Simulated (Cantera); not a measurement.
# Equilibrium for fluorocarbon and chlorocarbon gases: CF4 + H2

Feed: 1 mol CF4, 0.092 mol H2, held at 2148 K and 0.133 bar.

Equilibrium computed with Cantera from the NASA thermochemical tables; the gas is ideal and each condensed phase is pure. Candidate condensed phases: C, C6H6, C7H8, C8H18; 95 gas species. The tables' values for C2F4 are old estimates; treat these amounts as uncertain. Gases not in the tables: C2F6 and larger saturated fluorocarbons. The numbers say what is thermodynamically allowed, not how fast it happens.

```json
{
  "x(CF4)": "0.740",
  "x(HF)": "0.153",
  "x(CF2)": "0.0802",
  "x(F)": "0.0179",
  "x(CF3)": "0.00960",
  "x(CF)": "0.000156",
  "x(C2F4)": "1.33e-5",
  "x(CHF3)": "6.00e-6",
  "x(C2F2)": "1.49e-6",
  "gas_amount": "1.206 mol",
  "log10 activity of C(graphite) (absent)": "-0.02"
}
```
